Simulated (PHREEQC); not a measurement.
## Buffer: speciation

Consider water at 40 °C with 0.041 mol NaHCO3, 0.00024 mol Na2SO4 and 0.0021 mol LiOH per kg of water. Closed to the air; pH follows from the charge balance.

All values are PHREEQC results (ion-association model, wateq4f.dat), not measurements.

**Question.** Give the saturation index SI = log(IAP/K) of Natron (Na2CO3:10H2O), Nahcolite (NaHCO3), before anything precipitates. Which could form?

**Answer.** Natron -5.41; Nahcolite -2.56. All of them are undersaturated. (pH 8.52.)

At this temperature some constants are extrapolated from 25 °C, and those without enthalpy data are left unchanged.

A positive SI says that a solid can form, not how fast.
